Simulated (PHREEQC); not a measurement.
Consider water at 20 °C with 140 mmol/kgw NiSO4 and 0.082 mmol/kgw Na2SO4. Closed to the air; pH follows from the charge balance.

Model: ion-association model, wateq4f.dat, run in PHREEQC.

Each row changes one thing in this solution. This is a speciation only: nothing precipitates in the calculation.

| case | pH | ionic strength (mol/kgw) | SO4-2 (mol/kgw) | HSO4- (mol/kgw) |
|---|---|---|---|---|
| as made | 6.05 | 0.287 | 0.0716 | 2.02e-6 |
| Na2SO4 from 8.2e-05 to 0.000164 mol/kgw | 6.05 | 0.287 | 0.0716 | 2.02e-6 |
| Na2SO4 left out | 6.05 | 0.287 | 0.0715 | 2.02e-6 |
| Na2SO4 replaced by Na2SiF6 at the same molality | 4.07 | 0.287 | 0.0714 | 0.000194 |
| 0.0047 mol/kgw ZnI2 added | 6.01 | … | 0.0693 | 2.16e-6 |
| NiSO4 from 0.14 to 0.28 mol/kgw | … | … | 0.123 | 3.39e-6 |
| NiSO4 replaced by K2SO4 at the same molality | 7.32 | 0.347 | 0.103 | … |
| Na2SO4 from 8.2e-05 to 7.38e-05 mol/kgw | 6.03 | 0.287 | 0.0716 | … |

Task: Fill in the missing entries.

Result: 
- 0.0047 mol/kgw ZnI2 added, ionic strength (mol/kgw): 0.296
- NiSO4 from 0.14 to 0.28 mol/kgw, pH: 6.00
- NiSO4 from 0.14 to 0.28 mol/kgw, ionic strength (mol/kgw): 0.497
- NiSO4 replaced by K2SO4 at the same molality, HSO4- (mol/kgw): 1.50e-7
- Na2SO4 from 8.2e-05 to 7.38e-05 mol/kgw, HSO4- (mol/kgw): 2.15e-6

Some of these states are supersaturated (in Ni(OH)2, for instance). SiF6-2 is the database's only silicon fluoride.
